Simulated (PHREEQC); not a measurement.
Part of a PHREEQC output (ion-association model, phreeqc.dat) (species under 1e-09 mol/kgw left out):

```
Initial solution 1.

-----------------------------Solution composition------------------------------

	Elements           Molality       Moles

	Cl                1.400e-02   1.400e-02
	F                 1.219e-02   1.219e-02
	N(-3)             6.200e-05   6.200e-05
	P                 2.800e-04   2.800e-04
	Si                3.100e-05   3.100e-05

----------------------------Description of solution----------------------------

                                       pH  =   1.876      Charge balance
                                       pe  =   4.000
    Specific Conductance (µS/cm,  25°C)  = 5770
                        Density (g/cm³)  =   0.99742
                               Volume (L)  =   1.00338
                        Activity of water  =   0.999
                 Ionic strength (mol/kgw)  =   1.487e-02
                       Mass of water (kg)  =   1.000e+00
                 Total alkalinity (eq/kg)  =  -2.640e-02
                       Temperature (°C)  =  25.00
                  Electrical balance (eq)  =  -8.132e-20
 Percent error, 100*(Cat-|An|)/(Cat+|An|)  =  -0.00
                               Iterations  =  14
                                  Total H  = 1.110395e+02
                                  Total O  = 5.550734e+01

----------------------------Distribution of species----------------------------

                                               Log       Log       Log    mole V
   Species          Molality    Activity  Molality  Activity     Gamma  cm³/mol

   H+              1.477e-02   1.330e-02    -1.830    -1.876    -0.046      0.00
   H2O             5.551e+01   9.993e-01     1.744    -0.000     0.000     18.07
Cl            1.400e-02
   Cl-             1.400e-02   1.236e-02    -1.854    -1.908    -0.054     18.16
F             1.219e-02
   HF              1.130e-02   1.134e-02    -1.947    -1.945     0.001     12.50
   F-              6.446e-04   5.685e-04    -3.191    -3.245    -0.055     -1.23
   SiF6-2          3.099e-05   1.923e-05    -4.509    -4.716    -0.207     42.91
   HF2-            2.795e-05   2.473e-05    -4.554    -4.607    -0.053     22.15
N(-3)         6.200e-05
   NH4+            6.200e-05   5.443e-05    -4.208    -4.264    -0.057     18.04
P             2.800e-04
   H3PO4           1.776e-04   1.782e-04    -3.751    -3.749     0.001     47.41
   H2PO4-          1.024e-04   9.102e-05    -3.990    -4.041    -0.051     33.31
Si            3.100e-05
   SiF6-2          3.099e-05   1.923e-05    -4.509    -4.716    -0.207     42.91
   H4SiO4          1.196e-08   1.200e-08    -7.922    -7.921     0.001     52.08

------------------------------Saturation indices-------------------------------

  Phase               SI** log IAP   log K(298 K,   1 atm)

  Chalcedony       -4.37     -7.92   -3.55  SiO2
  H2(g)           -11.80    -14.90   -3.10  H2
  H2O(g)           -1.50     -0.00    1.50  H2O
  NH3(g)          -13.43    -11.63    1.80  NH3
  O2(g)           -59.68    -62.58   -2.89  O2
  Quartz           -3.94     -7.92   -3.98  SiO2
  SiO2(a)          -5.21     -7.92   -2.71  SiO2

**For a gas, SI = log10(fugacity). Fugacity = pressure * phi / 1 atm.
  For ideal gases, phi = 1.
```

What share of the P does its main species hold, and what mean charge does dissolved P carry?

H3PO4 holds 63 % of the P; over all its species the charge per P is -0.37.

This is a speciation only: nothing precipitates in the calculation. SiF6-2 is the database's only silicon fluoride. Rows of some solids may be left out of the saturation table. The pe isn't typed and stays at its default of 4, so the indices of metals, sulfur and redox gases mean little.
